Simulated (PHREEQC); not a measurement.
HCl is added in steps, without added water, to 1 kg of water holding 0.0014 mol NaHCO3, 0.00063 mol K2HPO4 and 0.011 mol KCl, at 20 °C. Oxygen alone is held at its pressure in air (log pO2 = -0.68). CO2 from the air is kept out. The run lets Halite, Nahcolite, Natron precipitate or redissolve, and no other solid.

Base run: PHREEQC, ion-association model, wateq4f.dat. Each further column changes one thing. The table gives H2PO4- (mol/kgw).

| HCl added (mol) | base | all activity coefficients set to 1 | Debye-Hückel limiting law | metal-ligand complexes left out | Davies equation for every ion |
|---|---|---|---|---|---|
| 0 | 2.11e-5 | 2.20e-5 | 2.10e-5 | 2.12e-5 | 2.11e-5 |
| 0.00045 | 0.000275 | 0.000292 | 0.000272 | 0.000276 | 0.000275 |
| 0.0009 | 0.000452 | 0.000471 | 0.000448 | 0.000453 | 0.000452 |
| 0.00135 | 0.000552 | 0.000564 | 0.000550 | 0.000553 | 0.000552 |
| 0.0018 | 0.000610 | 0.000613 | 0.000609 | 0.000610 | 0.000609 |
| 0.00225 | 0.000615 | 0.000612 | 0.000616 | 0.000615 | 0.000616 |
| 0.0027 | 0.000589 | … | 0.000591 | 0.000589 | 0.000589 |
| 0.0033 | 0.000556 | … | 0.000560 | 0.000556 | 0.000558 |
| 0.00375 | 0.000534 | 0.000516 | 0.000539 | 0.000534 | 0.000536 |
| 0.0042 | 0.000514 | … | 0.000520 | 0.000514 | 0.000516 |
| 0.00465 | 0.000495 | 0.000470 | 0.000502 | 0.000495 | 0.000497 |
| 0.0051 | 0.000477 | 0.000450 | 0.000485 | 0.000477 | 0.000480 |
| 0.00555 | 0.000461 | 0.000432 | 0.000469 | 0.000461 | 0.000464 |
| 0.006 | 0.000446 | … | 0.000455 | 0.000446 | 0.000449 |

Problem. Some entries are withheld; supply them.

Solution. 
- 0.0027, all activity coefficients set to 1: 0.000580
- 0.0033, all activity coefficients set to 1: 0.000542
- 0.0042, all activity coefficients set to 1: 0.000492
- 0.006, all activity coefficients set to 1: 0.000415

H3PO4, which wateq4f.dat lacks, is added to it with the constant of phreeqc.dat.
